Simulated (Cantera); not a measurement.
## Titanium nitride, carbide and oxide coatings: TiCl₄ + O₂ + N₂

Feed: 1 mol TiCl₄, 0.34 mol O₂, 71 mol N₂, at 698 K and 0.0133 bar.

Method: chemical equilibrium by Gibbs-energy minimisation in Cantera with the NASA 1993 tables (ideal gas, pure condensed phases). Candidate condensed phases: Ti, TiCl₂, TiCl₃, TiCl₄, TiN, TiO, TiO₂, Ti₂O₃, Ti₃O₅, Ti₄O₇; 21 gas species. Condensed phases not in the tables: TiOCl. The numbers say what is thermodynamically allowed, not how fast it happens.

| Property | Value |
|---|---|
| x(N₂) | 0.981 |
| x(Cl₂) | 0.00940 |
| x(TiCl₄) | 0.00912 |
| n(TiO₂(rutile)) | 0.340 mol |
| gas amount | 72.34 mol |
| log10 activity of TiCl₄(l) (absent) | -5.53 |
| log10 activity of TiCl₃(s) (absent) | -10.23 |
| log10 activity of Ti₄O₇(s) (absent) | -15.64 |
